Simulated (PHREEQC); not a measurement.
Acid mine or pickling water

A made-up water analysis in mg/kgw, 25 °C, pH 2.49, pe 9.7:

| constituent | mg/kgw |
|---|---|
| Na | 13.4 |
| K | 3.7 |
| Ca | 70.5 |
| Mg | 21 |
| Cl | 19.6 |
| S(6) as SO4 | 561 |
| N(5) as NO3 | 0.0635 |
| Ba | 0.232 |
| Zn | 10.3 |
| Sr | 1.33 |
| Al | 0.0227 |

Valence states are taken as typed.

The numbers come from PHREEQC with the ion-association model, wateq4f.dat.

Each row changes one thing in this solution. No solid was allowed to form.

| case | ionic strength (mol/kgw) | SO4-2 (mol/kgw) | Ca+2 (mol/kgw) | HSO4- (mol/kgw) | Mg+2 (mol/kgw) | CaSO4 (mol/kgw) | SI of Gypsum (CaSO4:2H2O) |
|---|---|---|---|---|---|---|---|
| as made | 0.0154 | 0.00419 | 0.00133 | 0.000918 | 0.000627 | 0.000422 | -1.09 |
| K from 3.7 to 11.1 mg/kgw | 0.0155 | 0.00419 | 0.00133 | 0.000917 | 0.000628 | [?] | -1.09 |
| all concentrations times 2 at the same typed pH | 0.0275 | [?] | 0.00237 | 0.00161 | 0.00110 | 0.00113 | -0.67 |

Task: Fill in the missing entries.

Result: 
- K from 3.7 to 11.1 mg/kgw, CaSO4 (mol/kgw): 0.000421
- all concentrations times 2 at the same typed pH, SO4-2 (mol/kgw): 0.00810

Species that the database lacks are ignored. Some of these states are supersaturated (in Barite, for instance).
